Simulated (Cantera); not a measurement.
Input (Python, Cantera):

```python
import numpy as np
import cantera as ct

gas = ct.Solution("gri30.yaml")


def delay(T, t_max=10):
    gas.TPX = T, 530000, {'C2H4': 1, 'O2': 2.73, 'N2': 10.3}
    reactor = ct.IdealGasConstPressureReactor(gas, clone=False)
    net = ct.ReactorNet([reactor])
    net.rtol, net.atol = 1e-8, 1e-16
    while net.time < t_max:
        t_old, T_old = net.time, reactor.T
        net.step()
        if reactor.T > T + 400:  # ignition: a rise of 400 K
            return t_old + (T + 400 - T_old) / (reactor.T - T_old) * (net.time - t_old)
    return np.nan


taus = []
for T in [1225, 1300, 1375, 1450, 1525, 1600, 1675, 1750]:
    taus.append(delay(T))
    print(f"T0 = {T:6g} K   tau = {taus[-1]:.4e} s")
```

It prints:

```
T0 =   1225 K   tau = 4.1506e-04 s
T0 =   1300 K   tau = 7.7600e-05 s
T0 =   1375 K   tau = 2.2726e-05 s
T0 =   1450 K   tau = 1.1160e-05 s
T0 =   1525 K   tau = 6.9475e-06 s
T0 =   1600 K   tau = 4.8542e-06 s
T0 =   1675 K   tau = 3.6282e-06 s
T0 =   1750 K   tau = 2.8334e-06 s
```

Detailed kinetics in Cantera: GRI-Mech 3.0 (53 species, 325 reactions). GRI-Mech 3.0 was tuned for natural gas; its chemistry of ethylene as a main component is partial and can be far from experiment.
